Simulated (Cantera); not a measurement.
Cantera run:

```python
import numpy as np
import cantera as ct

gas_names = """
    C CCL CCL2 CCL3 CCL4 CH CHCL CHCL3 CH2 CH2CL2 CH3 CH3CL CH4 C2 C2CL2 C2CL4 C2CL6 C2H C2HCL
    C2H2,acetylene C2H2,vinylidene C2H3,vinyl C2H4 C2H5 C2H6 C3 C3H3,propargyl C3H4,allene C3H4,propyne
    C3H4,cyclo- C3H5,allyl C3H6,propylene C3H6,cyclo- C3H7,n-propyl C3H7,i-propyl C3H8 C4 C4H2
    C4H4,1,3-cyclo- C4H6,butadiene C4H6,2-butyne C4H6,cyclo- C4H8,1-butene C4H8,cis2-buten
    C4H8,tr2-butene C4H8,isobutene C4H8,cyclo- C4H9,n-butyl C4H9,i-butyl C4H9,s-butyl C4H9,t-butyl
    C4H10,isobutane C4H10,n-butane C5 C5H6,1,3cyclo- C5H8,cyclo- C5H10,1-pentene C5H10,cyclo-
    C5H11,pentyl C5H11,t-pentyl C5H12,n-pentane C5H12,i-pentane CH3C(CH3)2CH3 C6H2 C6H5,phenyl C6H6
    C6H10,cyclo- C6H12,1-hexene C6H12,cyclo- C6H13,n-hexyl C7H7,benzyl C7H8 C7H14,1-heptene
    C7H15,n-heptyl C7H16,n-heptane C8H8,styrene C8H10,ethylbenz C8H16,1-octene C8H17,n-octyl
    C8H18,isooctane C8H18,n-octane C9H19,n-nonyl C10H8,naphthale C10H21,n-decyl C12H9,o-bipheny
    C12H10,bipheny CL CL2 H HCL H2 Si SiC SiC2 SiC4H12 SiCL SiCL2 SiCL3 SiCL4 SiH SiHCL3 SiH2 SiH2CL2
    SiH3 SiH3CL SiH4 Si2 Si2C Si3
""".split()
cond_names = """
    C(gr) C6H6(L) C7H8(L) C8H18(L),n-octa Si(cr) Si(L) SiC(b)
""".split()


def load(file, names, dense=False):
    # The tables refer to 1 bar. Condensed volumes are neglected.
    table = {s.name: s for s in ct.Species.list_from_file(file)}
    out = []
    for n in names:
        d = dict(table[n].input_data)
        d["thermo"] = dict(d["thermo"], **{"reference-pressure": 1e5})
        if dense:
            d["equation-of-state"] = {"model": "constant-volume", "density": "1e6 g/cm^3"}
        out.append(ct.Species.from_dict(d))
    return out


gas = ct.Solution(thermo="ideal-gas", species=load("nasa_gas.yaml", gas_names))
cond = {s.name: ct.Solution(thermo="fixed-stoichiometry", species=[s], name=s.name)
        for s in load("nasa_condensed.yaml", cond_names, dense=True)}
atoms = {
    'CH3SiCl3': {'C': 1, 'H': 3, 'Si': 1, 'CL': 3},
    'C2H2': {'C': 2, 'H': 2},
    'H2': {'H': 2},
}
top_T = {'C(gr)': 4500, 'SiC(b)': 3050}  # K; cautious upper limits of use, not melting points


def equilibrate(T, P, feed):
    n = {}
    for name, mol in feed.items():
        for a, k in atoms[name].items():
            n[a] = n.get(a, 0.0) + k * mol
    gas.TPX = T, P, n
    mass = sum(n.values()) * gas.mean_molecular_weight
    gas.equilibrate("TP")
    valid = [c for c in cond.values() if c.min_temp <= T <= top_T.get(c.name, c.max_temp)]
    mix = ct.Mixture([(gas, mass / gas.mean_molecular_weight)] + [(c, 0.0) for c in valid])
    mix.T, mix.P = T, P
    mix.equilibrate("TP", solver="vcs", rtol=1e-11, max_steps=5000)
    return mix


results = []
T = 2425  # K
P = 5200  # Pa
for m in [110, 140, 190, 250, 330, 440, 580, 770, 1000]:
    feed = {'CH3SiCl3': 1, 'C2H2': 0.037, 'H2': m}  # mol
    mix = equilibrate(T, P, feed)
    results.append((T, P, feed, dict(zip(mix.species_names, mix.species_moles))))
    x = sorted(zip(gas.X, gas.species_names), reverse=True)
    print(f"T = {T:g} K  P = {P:g} Pa  n(H2) = {m:g} mol  gas = {mix.phase_moles(0):.4g} mol")
    print("   x: " + "  ".join(f"{s} {v:.3e}" for v, s in x if v > 1e-06))
    print("   condensed (mol): " + ("  ".join(f"{mix.phase(i).name} {mix.phase_moles(i):.4g}"
          for i in range(1, mix.n_phases) if mix.phase_moles(i) > 1e-12) or "none"))
```

Result:

```
T = 2425 K  P = 5200 Pa  n(H2) = 110 mol  gas = 118.4 mol
   x: H2 8.893e-01  H 7.401e-02  HCL 2.351e-02  Si 6.271e-03  C2H2,acetylene 3.645e-03  CL 1.392e-03  SiC2 6.830e-04  SiH 4.007e-04  Si2C 3.265e-04  SiCL 1.949e-04  SiCL2 1.194e-04  SiH2 8.432e-05  C2H 1.848e-05  Si2 1.829e-05  CH3 7.716e-06  C4H2 6.152e-06  CH4 5.068e-06  C2H2,vinylidene 2.186e-06  SiC 1.404e-06  CH2 1.299e-06  C3 1.090e-06
   condensed (mol): none
T = 2425 K  P = 5200 Pa  n(H2) = 140 mol  gas = 149.6 mol
   x: H2 8.964e-01  H 7.431e-02  HCL 1.870e-02  Si 5.198e-03  C2H2,acetylene 2.993e-03  CL 1.103e-03  SiC2 4.611e-04  SiH 3.335e-04  Si2C 2.024e-04  SiCL 1.280e-04  SiH2 7.045e-05  SiCL2 6.212e-05  C2H 1.511e-05  Si2 1.256e-05  CH3 7.047e-06  CH4 4.647e-06  C4H2 4.114e-06  C2H2,vinylidene 1.795e-06  CH2 1.182e-06  SiC 1.050e-06
   condensed (mol): none
T = 2425 K  P = 5200 Pa  n(H2) = 190 mol  gas = 201.6 mol
   x: H2 9.035e-01  H 7.460e-02  HCL 1.394e-02  Si 4.040e-03  C2H2,acetylene 2.310e-03  CL 8.188e-04  SiC2 2.745e-04  SiH 2.602e-04  Si2C 1.070e-04  SiCL 7.385e-05  SiH2 5.519e-05  SiCL2 2.662e-05  C2H 1.162e-05  Si2 7.592e-06  CH3 6.241e-06  CH4 4.131e-06  C4H2 2.433e-06  C2H2,vinylidene 1.386e-06  CH2 1.042e-06
   condensed (mol): none
T = 2425 K  P = 5200 Pa  n(H2) = 250 mol  gas = 263.9 mol
   x: H2 9.083e-01  H 7.480e-02  HCL 1.067e-02  Si 3.186e-03  C2H2,acetylene 1.816e-03  CL 6.253e-04  SiH 2.057e-04  SiC2 1.693e-04  Si2C 5.884e-05  SiCL 4.447e-05  SiH2 4.375e-05  SiCL2 1.224e-05  C2H 9.112e-06  CH3 5.563e-06  Si2 4.720e-06  CH4 3.693e-06  C4H2 1.495e-06  C2H2,vinylidene 1.089e-06
   condensed (mol): none
T = 2425 K  P = 5200 Pa  n(H2) = 330 mol  gas = 347.1 mol
   x: H2 9.122e-01  H 7.496e-02  HCL 8.131e-03  Si 2.483e-03  C2H2,acetylene 1.414e-03  CL 4.754e-04  SiH 1.607e-04  SiC2 1.023e-04  SiH2 3.425e-05  Si2C 3.148e-05  SiCL 2.635e-05  C2H 7.079e-06  SiCL2 5.514e-06  CH3 4.929e-06  CH4 3.279e-06  Si2 2.867e-06
   condensed (mol): none
T = 2425 K  P = 5200 Pa  n(H2) = 440 mol  gas = 461.4 mol
   x: H2 9.152e-01  H 7.508e-02  HCL 6.125e-03  Si 1.904e-03  C2H2,acetylene 1.084e-03  CL 3.575e-04  SiH 1.234e-04  SiC2 5.993e-05  SiH2 2.635e-05  Si2C 1.618e-05  SiCL 1.520e-05  C2H 5.418e-06  CH3 4.330e-06  CH4 2.885e-06  SiCL2 2.391e-06  Si2 1.686e-06
   condensed (mol): none
T = 2425 K  P = 5200 Pa  n(H2) = 580 mol  gas = 606.9 mol
   x: H2 9.174e-01  H 7.518e-02  HCL 4.661e-03  Si 1.468e-03  C2H2,acetylene 8.357e-04  CL 2.717e-04  SiH 9.525e-05  SiC2 3.553e-05  SiH2 2.036e-05  SiCL 8.902e-06  Si2C 8.430e-06  C2H 4.172e-06  CH3 3.811e-06  CH4 2.543e-06  SiCL2 1.065e-06  Si2 1.002e-06
   condensed (mol): none
T = 2425 K  P = 5200 Pa  n(H2) = 770 mol  gas = 804.3 mol
   x: H2 9.191e-01  H 7.525e-02  HCL 3.519e-03  Si 1.119e-03  C2H2,acetylene 6.374e-04  CL 2.050e-04  SiH 7.269e-05  SiC2 2.062e-05  SiH2 1.555e-05  SiCL 5.120e-06  Si2C 4.276e-06  CH3 3.335e-06  C2H 3.179e-06  CH4 2.227e-06
   condensed (mol): none
T = 2425 K  P = 5200 Pa  n(H2) = 1000 mol  gas = 1043 mol
   x: H2 9.204e-01  H 7.530e-02  HCL 2.714e-03  Si 8.689e-04  C2H2,acetylene 4.951e-04  CL 1.580e-04  SiH 5.648e-05  SiC2 1.242e-05  SiH2 1.209e-05  SiCL 3.064e-06  CH3 2.943e-06  C2H 2.468e-06  Si2C 2.270e-06  CH4 1.967e-06
   condensed (mol): none
```

Equilibrium computed with Cantera from the NASA thermochemical tables; the gas is ideal and each condensed phase is pure. The feed counts by its element totals alone. The tables' values for SiCl are old estimates; treat these amounts as uncertain. Gases not in the tables: Si2H6 and higher silanes.
